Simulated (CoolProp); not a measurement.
A simple Rankine cycle with R1234ze(Z): condensing at 294.15 K, boiler at 2.98 MPa, turbine inlet 415.9 K, turbine efficiency 0.85, pump efficiency 0.7, no recuperator. Each further row changes one setting.

Values from CoolProp's reference Helmholtz-energy equation of state, Akasaka 2019.

```
case                             thermal efficiency (%)  net work (kJ/kg)  heat in (kJ/kg)  turbine exit temperature (K)  volume ratio over the turbine
-------------------------------  ----------------------  ----------------  ---------------  ----------------------------  -----------------------------
as stated                                          17.5              46.0              264                         304.4                           26.6
turbine inlet 435.9 K                              18.1              54.6              301                         335.9                           22.2
condensing temperature 286.15 K                    18.6              51.0              274                    (withheld)                           35.2
boiler pressure 2.09 MPa                           16.7              48.8       (withheld)                    (withheld)                           14.6
turbine efficiency 0.75                            15.3              40.2              264                         310.9                           27.3
```

Question: Some entries are withheld; supply them.

Answer: 
- condensing temperature 286.15 K, turbine exit temperature (K): 297.2
- boiler pressure 2.09 MPa, heat in (kJ/kg): 292
- boiler pressure 2.09 MPa, turbine exit temperature (K): 332.5
